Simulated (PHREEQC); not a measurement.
Part of a PHREEQC output (ion-association model, wateq4f.dat) (species under 1e-09 mol/kgw left out):

```
Initial solution 1.

-----------------------------Solution composition------------------------------

	Elements           Molality       Moles

	F                 1.732e-01   1.732e-01
	N(-3)             8.300e-02   8.300e-02
	Si                3.200e-07   3.200e-07

----------------------------Description of solution----------------------------

                                       pH  =   3.122      Charge balance
                                       pe  =   4.000
                        Activity of water  =   0.996
                 Ionic strength (mol/kgw)  =   8.391e-02
                       Mass of water (kg)  =   1.000e+00
                 Total alkalinity (eq/kg)  =  -9.015e-02
                       Temperature (°C)  =  21.00
                  Electrical balance (eq)  =  -1.458e-17
 Percent error, 100*(Cat-|An|)/(Cat+|An|)  =  -0.00
                               Iterations  =  21
                                  Total H  = 1.114346e+02
                                  Total O  = 5.550622e+01

----------------------------Distribution of species----------------------------

                                               Log       Log       Log    mole V
   Species          Molality    Activity  Molality  Activity     Gamma  cm³/mol

   H+              9.065e-04   7.556e-04    -3.043    -3.122    -0.079      0.00
   H2O             5.551e+01   9.960e-01     1.744    -0.002     0.000     18.05
F             1.732e-01
   F-              6.931e-02   5.378e-02    -1.159    -1.269    -0.110     (0)
   HF              5.566e-02   5.674e-02    -1.254    -1.246     0.008     (0)
   HF2-            1.460e-02   1.133e-02    -1.836    -1.946    -0.110     (0)
   H2F2            9.493e-03   9.679e-03    -2.023    -2.014     0.008     (0)
   SiF6-2          3.200e-07   1.280e-07    -6.495    -6.893    -0.398     (0)
N(-3)         8.300e-02
   NH4+            8.300e-02   6.577e-02    -1.081    -1.182    -0.101     (0)
   NH3             3.725e-08   3.725e-08    -7.429    -7.429     0.000     (0)
Si            3.200e-07
   SiF6-2          3.200e-07   1.280e-07    -6.495    -6.893    -0.398     (0)

------------------------------Saturation indices-------------------------------

  Phase               SI** log IAP   log K(294 K,   1 atm)

  Chalcedony      -13.54    -17.14   -3.60  SiO2
  Cristobalite    -13.49    -17.14   -3.64  SiO2
  H2(g)           -14.24    -17.38   -3.13  H2
  H2O(g)           -1.62     -0.00    1.61  H2O
  NH3(g)           -9.28     -7.43    1.85  NH3
  O2(g)           -56.08    -58.94   -2.86  O2
  Quartz          -13.10    -17.14   -4.04  SiO2
  Silicagel       -14.07    -17.14   -3.06  SiO2
  SiO2(a)         -14.39    -17.14   -2.75  SiO2

**For a gas, SI = log10(fugacity). Fugacity = pressure * phi / 1 atm.
  For ideal gases, phi = 1.
```

**Question.** What share of the F does its main species hold, and what mean charge does dissolved F carry?

**Answer.** F- holds 40 % of the F; over all its species the charge per F is -0.48.

This is a speciation only: nothing precipitates in the calculation. wateq4f.dat counts part of the HF as a dimer, H2F2, which phreeqc.dat doesn't know; its constant is uncertain. SiF6-2 is the database's only silicon fluoride. Rows of some solids may be left out of the saturation table. The pe isn't typed and stays at its default of 4, so the indices of metals, sulfur and redox gases mean little.
